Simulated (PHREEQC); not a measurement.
0.049 mol of Pyrite (FeS2) reacts with 1 kg of water holding 0.0006 mol NaHCO3 at 25 °C by the database's rate law, with log area 1.9 (m² per mol), exponents 0.67, 0.5 (O2) and -0.11 (H+). Oxygen alone is held at its pressure in air (log pO2 = -0.68). No CO2 enters from the air. Solids allowed: Fe(OH)3(a). Others were left out.

Equilibrium calculation in PHREEQC: ion-association model, phreeqc.dat.

| time (s) | pH | dissolved Fe (mol/kgw) | dissolved S (mol/kgw) |
|---|---|---|---|
| 7000 | 7.16 | 3.34e-8 | 3.88e-5 |
| 11100 | 6.95 | 4.08e-8 | 5.88e-5 |
| 17600 | 6.71 | 5.46e-8 | 8.89e-5 |
| 27900 | 6.44 | 8.44e-8 | 0.000133 |
| 44200 | 6.05 | 1.74e-7 | … |
| 70000 | 5.13 | 1.33e-6 | 0.000287 |
| 111000 | … | … | 0.000387 |
| 176000 | 3.58 | 9.76e-5 | 0.000523 |
| 279000 | 3.39 | 0.000215 | 0.000725 |
| 442000 | 3.26 | 0.000411 | 0.00103 |
| 700000 | 3.17 | 0.000724 | 0.00150 |
| 1110000 | 3.03 | 0.00111 | 0.00223 |
| 1760000 | 2.88 | 0.00166 | 0.00332 |
| 2790000 | 2.73 | 0.00249 | … |
| 4420000 | … | 0.00373 | 0.00746 |
| 7000000 | 2.43 | 0.00557 | 0.0111 |

Problem. Fill in the missing entries.

Solution. 
- 44200, dissolved S (mol/kgw): 0.000198
- 111000, pH: 3.90
- 111000, dissolved Fe (mol/kgw): 3.15e-5
- 2790000, dissolved S (mol/kgw): 0.00498
- 4420000, pH: 2.58

Species that the database lacks are ignored.
